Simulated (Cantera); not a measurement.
## Gas-phase reforming

A perfectly stirred reactor is fed with 20.0 % CH₄, 80.0 % H₂O, at 16500 Torr; it is held at 1375 K, and followed from long to short residence time.

Cantera simulation using GRI-Mech 3.0 (53 species, 325 reactions); the numbers are that mechanism's predictions, not measurements. The pressure lies above the range GRI-Mech 3.0 was tuned for (to about 10 atm).

| τ (s) | x CH₄ | x H₂O | x HO₂ | x CH₂CO | x CH₃ | x O | x H₂O₂ |
|---|---|---|---|---|---|---|---|
| 0.30 | 0.175 | 0.785 | <1e-12 | 5.61e-6 | 7.00e-6 | <1e-12 | <1e-12 |
| 0.087 | 0.191 | 0.795 | <1e-12 | 2.01e-6 | 7.59e-6 | <1e-12 | <1e-12 |
| 0.025 | 0.197 | 0.799 | <1e-12 | 2.25e-7 | 7.68e-6 | <1e-12 | <1e-12 |
| 0.0071 | 0.199 | 0.800 | <1e-12 | 7.56e-9 | 7.01e-6 | <1e-12 | <1e-12 |
| 0.0020 | 0.200 | 0.800 | <1e-12 | 1.01e-10 | 6.05e-6 | <1e-12 | <1e-12 |
| 0.00058 | 0.200 | 0.800 | <1e-12 | 1.04e-12 | 5.38e-6 | <1e-12 | <1e-12 |
| 0.00017 | 0.200 | 0.800 | <1e-12 | <1e-12 | 4.63e-6 | <1e-12 | <1e-12 |
x: mole fraction; the columns are a selection and need not sum to one.
